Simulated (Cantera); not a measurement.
A Cantera script and its output.

```python
import numpy as np
import cantera as ct

gas = ct.Solution("gri30.yaml")


def delay(T, t_max=10):
    gas.TPX = T, 100000, {'C2H4': 1, 'O2': 1.88, 'N2': 7.05}
    reactor = ct.IdealGasConstPressureReactor(gas, clone=False)
    net = ct.ReactorNet([reactor])
    net.rtol, net.atol = 1e-8, 1e-16
    while net.time < t_max:
        t_old, T_old = net.time, reactor.T
        net.step()
        if reactor.T > T + 400:  # ignition: a rise of 400 K
            return t_old + (T + 400 - T_old) / (reactor.T - T_old) * (net.time - t_old)
    return np.nan


taus = []
for T in [1300, 1375, 1450, 1525, 1600]:
    taus.append(delay(T))
    print(f"T0 = {T:6g} K   tau = {taus[-1]:.4e} s")

# d ln(tau) / d ln(k), from doubling and halving each rate constant
T, sens = 1450, []
for i in range(gas.n_reactions):
    gas.set_multiplier(2.0, i)
    up = delay(T)
    gas.set_multiplier(0.5, i)
    down = delay(T)
    gas.set_multiplier(1.0, i)
    sens.append((np.log(up / down) / np.log(4.0), gas.reaction(i).equation))
sens.sort(key=lambda x: -abs(x[0]))
print(f"sensitivities at {T} K")
for s, eq in sens[:10]:
    print(f"{s:8.3f}  {eq}")
```

Output:

```
T0 =   1300 K   tau = 1.0264e-04 s
T0 =   1375 K   tau = 5.5368e-05 s
T0 =   1450 K   tau = 3.5902e-05 s
T0 =   1525 K   tau = 2.5586e-05 s
T0 =   1600 K   tau = 1.9327e-05 s
sensitivities at 1450 K
  -0.707  C2H3 + O2 <=> CH2CHO + O
  -0.525  C2H4 + O <=> CH2CHO + H
   0.477  C2H3 + O2 <=> CH2O + HCO
   0.464  C2H4 + O <=> CH3 + HCO
  -0.411  H + O2 <=> O + OH
  -0.169  HCO + M <=> CO + H + M
   0.147  HCO + O2 <=> CO + HO2
  -0.141  C2H4 + OH <=> C2H3 + H2O
  -0.130  CH2CO + H (+M) <=> CH2CHO (+M)
   0.079  C2H3 + O2 <=> C2H2 + HO2
```

Computed with Cantera and GRI-Mech 3.0 (53 species, 325 reactions). GRI-Mech 3.0 was tuned for natural gas; its chemistry of ethylene as a main component is partial and can be far from experiment.
